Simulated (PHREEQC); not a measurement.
Solution (25 °C): 0.001 mol (CH3)4NF, 3.2e-05 mol HBr, 0.042 mol ZnCl2 and 0.01 mol CsCl per kg of water. Closed to the air; pH follows from the charge balance.

Model: ion-association model, wateq4f.dat, run in PHREEQC.

Give the saturation index SI = log(IAP/K) of Zincite(c) (ZnO), Zn(OH)2-e (Zn(OH)2), Zn(OH)2-a (Zn(OH)2), before anything precipitates. Which could form?

Zincite(c) -3.43; Zn(OH)2-e -3.79; Zn(OH)2-a -4.74. All of them are undersaturated. (pH 4.78.)

(CH3)4N+ isn't in the database: it is added as a free cation with an ion size of 4 Å.

A positive SI says that a solid can form, not how fast.
